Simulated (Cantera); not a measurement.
What does this Cantera script print?

```python
import numpy as np
import cantera as ct

gas_names = """
    C CO COS CO2 CS CS2 C2 C2O C3 C3O2 C4 C5 Fe FeC5O5 FeO O O2 O3 S SO SO2 SO3 S2 S2O S8
""".split()
cond_names = """
    C(gr) Fe(a) Fe(c) Fe(d) Fe(L) FeC5O5(L) FeO(s) FeO(L) FeS(a) FeS(b) FeS(c) FeS(L) FeSO4(s) FeS2(s)
    Fe2O3(s) Fe2S3O12(s) Fe3O4(s) S(cr1) S(cr2) S(L)
""".split()


# ... load() reads the species with a 1 bar reference pressure and builds the phases ...
atoms = {
    'FeS': {'Fe': 1, 'S': 1},
    'O2': {'O': 2},
    'CO2': {'C': 1, 'O': 2},
}
top_T = {'C(gr)': 4500, 'FeSO4(s)': 950, 'FeS2(s)': 1010, 'Fe2O3(s)': 1830, 'Fe2S3O12(s)': 1100, 'Fe3O4(s)': 1870}  # K; cautious upper limits of use, not melting points


# ... equilibrate(T, P, feed) seeds the gas with the atoms and calls Mixture.equilibrate('TP', solver="vcs", rtol=1e-11, max_steps=5000) ...
results = []
feed = {'FeS': 1, 'O2': 2.5, 'CO2': 0.27}  # mol
for P in [1000, 3500, 13000, 45000, 160000, 560000, 2000000]:
    for T in [948, 1048, 1148, 1248, 1348, 1448, 1548, 1648, 1748]:
        mix = equilibrate(T, P, feed)
        results.append((T, P, feed, dict(zip(mix.species_names, mix.species_moles))))

for T, P, feed, n in results:
    print(f"{T:7g} {P:10.4g}  " + (" + ".join(c for c in cond_names if n.get(c, 0) > 1e-12) or "gas only"))
```

Result:

```
    948       1000  Fe2O3(s)
   1048       1000  Fe2O3(s)
   1148       1000  Fe2O3(s)
   1248       1000  Fe2O3(s)
   1348       1000  Fe2O3(s)
   1448       1000  Fe2O3(s)
   1548       1000  Fe3O4(s)
   1648       1000  Fe3O4(s)
   1748       1000  Fe3O4(s)
    948       3500  Fe2O3(s)
   1048       3500  Fe2O3(s)
   1148       3500  Fe2O3(s)
   1248       3500  Fe2O3(s)
   1348       3500  Fe2O3(s)
   1448       3500  Fe2O3(s)
   1548       3500  Fe3O4(s)
   1648       3500  Fe3O4(s)
   1748       3500  Fe3O4(s)
    948    1.3e+04  Fe2O3(s)
   1048    1.3e+04  Fe2O3(s)
   1148    1.3e+04  Fe2O3(s)
   1248    1.3e+04  Fe2O3(s)
   1348    1.3e+04  Fe2O3(s)
   1448    1.3e+04  Fe2O3(s)
   1548    1.3e+04  Fe2O3(s)
   1648    1.3e+04  Fe3O4(s)
   1748    1.3e+04  Fe3O4(s)
    948    4.5e+04  Fe2O3(s) + Fe2S3O12(s)
   1048    4.5e+04  Fe2O3(s)
   1148    4.5e+04  Fe2O3(s)
   1248    4.5e+04  Fe2O3(s)
   1348    4.5e+04  Fe2O3(s)
   1448    4.5e+04  Fe2O3(s)
   1548    4.5e+04  Fe2O3(s)
   1648    4.5e+04  Fe2O3(s)
   1748    4.5e+04  Fe3O4(s)
    948    1.6e+05  Fe2O3(s) + Fe2S3O12(s)
   1048    1.6e+05  Fe2O3(s)
   1148    1.6e+05  Fe2O3(s)
   1248    1.6e+05  Fe2O3(s)
   1348    1.6e+05  Fe2O3(s)
   1448    1.6e+05  Fe2O3(s)
   1548    1.6e+05  Fe2O3(s)
   1648    1.6e+05  Fe2O3(s)
   1748    1.6e+05  Fe3O4(s)
    948    5.6e+05  Fe2O3(s) + Fe2S3O12(s)
   1048    5.6e+05  Fe2O3(s) + Fe2S3O12(s)
   1148    5.6e+05  Fe2O3(s)
   1248    5.6e+05  Fe2O3(s)
   1348    5.6e+05  Fe2O3(s)
   1448    5.6e+05  Fe2O3(s)
   1548    5.6e+05  Fe2O3(s)
   1648    5.6e+05  Fe2O3(s)
   1748    5.6e+05  Fe2O3(s)
    948      2e+06  Fe2O3(s) + Fe2S3O12(s)
   1048      2e+06  Fe2O3(s) + Fe2S3O12(s)
   1148      2e+06  Fe2O3(s)
   1248      2e+06  Fe2O3(s)
   1348      2e+06  Fe2O3(s)
   1448      2e+06  Fe2O3(s)
   1548      2e+06  Fe2O3(s)
   1648      2e+06  Fe2O3(s)
   1748      2e+06  Fe2O3(s)
```

Method: chemical equilibrium by Gibbs-energy minimisation in Cantera with the NASA 1993 tables (ideal gas, pure condensed phases). Mutual solubility and eutectic melting of coexisting phases are not modelled.
